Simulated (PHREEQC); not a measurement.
PHREEQC input (ion-association model, wateq4f.dat):

```
SOLUTION 1
  temp 41
  units mmol/kgw
  pH 7 charge
  F 30
  C(4) 1.8
  Na 3.6
  Cl 0.2
  K 0.2
END
```

Output (species under 1e-12 mol/kgw left out):

```
Initial solution 1.

-----------------------------Solution composition------------------------------

	Elements           Molality       Moles

	C(4)              1.800e-03   1.800e-03
	Cl                2.000e-04   2.000e-04
	F                 3.000e-02   3.000e-02
	K                 2.000e-04   2.000e-04
	Na                3.600e-03   3.600e-03

----------------------------Description of solution----------------------------

                                       pH  =   2.659      Charge balance
                                       pe  =   4.000
                        Activity of water  =   0.999
                 Ionic strength (mol/kgw)  =   6.161e-03
                       Mass of water (kg)  =   1.000e+00
                 Total alkalinity (eq/kg)  =  -2.640e-02
                       Total CO2 (mol/kg)  =   1.800e-03
                       Temperature (°C)  =  41.00
                  Electrical balance (eq)  =  -7.343e-17
 Percent error, 100*(Cat-|An|)/(Cat+|An|)  =  -0.00
                               Iterations  =   8
                                  Total H  = 1.110388e+02
                                  Total O  = 5.550982e+01

----------------------------Distribution of species----------------------------

                                               Log       Log       Log    mole V
   Species          Molality    Activity  Molality  Activity     Gamma  cm³/mol

   H+              2.371e-03   2.195e-03    -2.625    -2.659    -0.033      0.00
   OH-             1.517e-11   1.391e-11   -10.819   -10.857    -0.038     (0)
   H2O             5.551e+01   9.994e-01     1.744    -0.000     0.000     18.16
C(4)          1.800e-03
   CO2             1.800e-03   1.802e-03    -2.745    -2.744     0.001     (0)
   HCO3-           4.516e-07   4.156e-07    -6.345    -6.381    -0.036     (0)
   NaHCO3          7.697e-10   7.708e-10    -9.114    -9.113     0.001     (0)
Cl            2.000e-04
   Cl-             2.000e-04   1.834e-04    -3.699    -3.737    -0.038     (0)
F             3.000e-02
   HF              2.211e-02   2.214e-02    -1.655    -1.655     0.001     (0)
   F-              5.452e-03   4.998e-03    -2.263    -2.301    -0.038     (0)
   H2F2            7.044e-04   7.054e-04    -3.152    -3.152     0.001     (0)
   HF2-            5.089e-04   4.665e-04    -3.293    -3.331    -0.038     (0)
   NaF             9.472e-06   9.485e-06    -5.024    -5.023     0.001     (0)
K             2.000e-04
   K+              2.000e-04   1.834e-04    -3.699    -3.737    -0.038     (0)
Na            3.600e-03
   Na+             3.591e-03   3.298e-03    -2.445    -2.482    -0.037     (0)
   NaF             9.472e-06   9.485e-06    -5.024    -5.023     0.001     (0)
   NaHCO3          7.697e-10   7.708e-10    -9.114    -9.113     0.001     (0)

------------------------------Saturation indices-------------------------------

  Phase               SI** log IAP   log K(314 K,   1 atm)

  CO2(g)           -1.11     -2.74   -1.63  CO2
  H2(g)           -13.32    -16.53   -3.22  H2
  H2O(g)           -1.12     -0.00    1.12  H2O
  Halite           -7.83     -6.22    1.62  NaCl
  Nahcolite        -8.45     -8.86   -0.41  NaHCO3
  Natron          -18.18    -18.91   -0.72  Na2CO3:10H2O
  O2(g)           -51.42    -54.41   -2.99  O2
  Thermonatrite   -18.92    -18.90    0.02  Na2CO3:H2O
  Trona           -26.30    -27.77   -1.47  NaHCO3:Na2CO3:2H2O

**For a gas, SI = log10(fugacity). Fugacity = pressure * phi / 1 atm.
  For ideal gases, phi = 1.
```

No solid was allowed to form. Constants without temperature data keep their 25 °C values here. Rows of some solids may be left out of the saturation table. The pe isn't typed and stays at its default of 4, so the indices of metals, sulfur and redox gases mean little. Solids whose constants lack an enthalpy keep their 25 °C log K in the table.
